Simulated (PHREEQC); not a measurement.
Part of a PHREEQC output (ion-association model, wateq4f.dat) (species under 1e-09 mol/kgw left out):

```
Initial solution 1.

-----------------------------Solution composition------------------------------

	Elements           Molality       Moles

	B                 1.200e-04   1.200e-04
	C(4)              1.075e-05   1.075e-05  Equilibrium with CO2(g)
	Fe(3)             1.600e-04   1.600e-04
	N(5)              5.380e-03   5.380e-03

----------------------------Description of solution----------------------------

                                       pH  =   2.334      Charge balance
                                       pe  =   4.000
                        Activity of water  =   1.000
                 Ionic strength (mol/kgw)  =   5.692e-03
                       Mass of water (kg)  =   1.000e+00
                 Total alkalinity (eq/kg)  =  -5.220e-03
                       Total CO2 (mol/kg)  =   1.075e-05
                       Temperature (°C)  =  25.00
                  Electrical balance (eq)  =   7.161e-13
 Percent error, 100*(Cat-|An|)/(Cat+|An|)  =   0.00
                               Iterations  =  11
                                  Total H  = 1.110179e+02
                                  Total O  = 5.552282e+01

----------------------------Distribution of species----------------------------

                                               Log       Log       Log    mole V
   Species          Molality    Activity  Molality  Activity     Gamma  cm³/mol

   H+              4.987e-03   4.638e-03    -2.302    -2.334    -0.031      0.00
   H2O             5.551e+01   9.998e-01     1.744    -0.000     0.000     18.07
B             1.200e-04
   H3BO3           1.200e-04   1.202e-04    -3.921    -3.920     0.001     (0)
C(4)          1.075e-05
   CO2             1.075e-05   1.077e-05    -4.969    -4.968     0.001     (0)
   HCO3-           1.116e-09   1.032e-09    -8.952    -8.986    -0.034     (0)
Fe(3)         1.600e-04
   Fe+3            7.775e-05   4.051e-05    -4.109    -4.392    -0.283     (0)
   FeOH+2          7.728e-05   5.638e-05    -4.112    -4.249    -0.137     (0)
   Fe(OH)2+        4.351e-06   4.024e-06    -5.361    -5.395    -0.034     (0)
   Fe2(OH)2+4      3.096e-07   8.555e-08    -6.509    -7.068    -0.559     (0)
N(5)          5.380e-03
   NO3-            5.380e-03   4.954e-03    -2.269    -2.305    -0.036     (0)

------------------------------Saturation indices-------------------------------

  Phase               SI** log IAP   log K(298 K,   1 atm)

  CO2(g)           -3.50     -4.97   -1.47  CO2
  Fe(OH)3(a)       -2.28      2.61    4.89  Fe(OH)3
  Goethite          3.61      2.61   -1.00  FeOOH
  H2(g)           -12.67    -15.82   -3.15  H2
  H2O(g)           -1.51     -0.00    1.51  H2O
  Hematite          9.22      5.22   -4.01  Fe2O3
  Maghemite        -1.17      5.22    6.39  Fe2O3
  O2(g)           -57.85    -60.75   -2.89  O2

**For a gas, SI = log10(fugacity). Fugacity = pressure * phi / 1 atm.
  For ideal gases, phi = 1.
```

What share of the Fe does its main species hold, and what mean charge does dissolved Fe carry?

Fe+3 holds 49 % of the Fe; over all its species the charge per Fe is 2.46.

No solid was allowed to form. Examples of supersaturated solids here: Hematite (slow to form), Goethite (slow to form). Others may be too. Rows of some solids may be left out of the saturation table. The pe isn't typed and stays at its default of 4, so the indices of metals, sulfur and redox gases mean little.
